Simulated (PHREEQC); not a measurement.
PHREEQC input (ion-association model, phreeqc.dat):

```
SOLUTION 1
  temp 6.9
  units mmol/kgw
  pH 7 charge
  B 6.6
  F 26.4
  Cu(2) 3.3
  S(6) 39
  Na 78
END
```

Output (species under 1e-10 mol/kgw left out):

```
Initial solution 1.

-----------------------------Solution composition------------------------------

	Elements           Molality       Moles

	B                 6.600e-03   6.600e-03
	Cu(2)             3.300e-03   3.300e-03
	F                 2.640e-02   2.640e-02
	Na                7.800e-02   7.800e-02
	S(6)              3.900e-02   3.900e-02

----------------------------Description of solution----------------------------

                                       pH  =   3.056      Charge balance
                                       pe  =   4.000
    Specific Conductance (µS/cm,   7°C)  = 4588
                        Density (g/cm³)  =   1.00596
                               Volume (L)  =   1.00044
                        Activity of water  =   0.998
                 Ionic strength (mol/kgw)  =   1.131e-01
                       Mass of water (kg)  =   1.000e+00
                 Total alkalinity (eq/kg)  =  -1.980e-02
                       Temperature (°C)  =   6.90
                  Electrical balance (eq)  =   2.173e-14
 Percent error, 100*(Cat-|An|)/(Cat+|An|)  =   0.00
                               Iterations  =   9
                                  Total H  = 1.110205e+02
                                  Total O  = 5.566626e+01

----------------------------Distribution of species----------------------------

                                               Log       Log       Log    mole V
   Species          Molality    Activity  Molality  Activity     Gamma  cm³/mol

   H+              1.066e-03   8.788e-04    -2.972    -3.056    -0.084      0.00
   H2O             5.551e+01   9.978e-01     1.744    -0.001     0.000     18.02
B             6.600e-03
   BF4-            4.787e-03   3.734e-03    -2.320    -2.428    -0.108     (0)
   H3BO3           1.015e-03   1.042e-03    -2.994    -2.982     0.011     37.42
   BF3OH-          5.972e-04   4.658e-04    -3.224    -3.332    -0.108     (0)
   BF2(OH)2-       1.996e-04   1.557e-04    -3.700    -3.808    -0.108     (0)
   BF(OH)3-        9.466e-07   7.383e-07    -6.024    -6.132    -0.108     (0)
   H2BO3-          6.153e-10   4.799e-10    -9.211    -9.319    -0.108     (0)
Cu(2)         3.300e-03
   Cu+2            1.790e-03   7.087e-04    -2.747    -3.150    -0.402    -26.00
   CuSO4           1.480e-03   1.519e-03    -2.830    -2.818     0.011     10.06
   CuF+            3.018e-05   2.354e-05    -4.520    -4.628    -0.108     (0)
   CuOH+           1.051e-08   8.047e-09    -7.978    -8.094    -0.116     (0)
F             2.640e-02
   BF4-            4.787e-03   3.734e-03    -2.320    -2.428    -0.108     (0)
   F-              2.875e-03   2.178e-03    -2.541    -2.662    -0.121     -1.58
   HF              2.046e-03   2.100e-03    -2.689    -2.678     0.011     11.40
   BF3OH-          5.972e-04   4.658e-04    -3.224    -3.332    -0.108     (0)
   BF2(OH)2-       1.996e-04   1.557e-04    -3.700    -3.808    -0.108     (0)
   NaF             7.082e-05   7.269e-05    -4.150    -4.139     0.011      6.35
   CuF+            3.018e-05   2.354e-05    -4.520    -4.628    -0.108     (0)
   HF2-            1.873e-05   1.461e-05    -4.727    -4.835    -0.108     21.03
   BF(OH)3-        9.466e-07   7.383e-07    -6.024    -6.132    -0.108     (0)
Na            7.800e-02
   Na+             7.400e-02   5.799e-02    -1.131    -1.237    -0.106     -2.30
   NaSO4-          3.926e-03   3.085e-03    -2.406    -2.511    -0.105     16.49
   NaF             7.082e-05   7.269e-05    -4.150    -4.139     0.011      6.35
S(6)          3.900e-02
   SO4-2           3.268e-02   1.199e-02    -1.486    -1.921    -0.435     11.85
   NaSO4-          3.926e-03   3.085e-03    -2.406    -2.511    -0.105     16.49
   CuSO4           1.480e-03   1.519e-03    -2.830    -2.818     0.011     10.06
   HSO4-           9.136e-04   7.126e-04    -3.039    -3.147    -0.108     38.72

------------------------------Saturation indices-------------------------------

  Phase               SI** log IAP   log K(280 K,   1 atm)

  H2(g)           -14.14    -17.18   -3.04  H2
  H2O(g)           -2.00     -0.00    2.00  H2O
  O2(g)           -61.51    -64.24   -2.73  O2

**For a gas, SI = log10(fugacity). Fugacity = pressure * phi / 1 atm.
  For ideal gases, phi = 1.
```

Precipitation was switched off in this run. Away from 25 °C the constants follow the database's enthalpies or fits; those with neither stay at their 25 °C values. Real BF4- forms and hydrolyses slowly; the run takes it at equilibrium. Rows of some solids may be left out of the saturation table. The pe isn't typed and stays at its default of 4, so the indices of metals, sulfur and redox gases mean little. The printed conductance leaves out ions that have no diffusion coefficient in the database. Solids whose constants lack an enthalpy keep their 25 °C log K in the table.
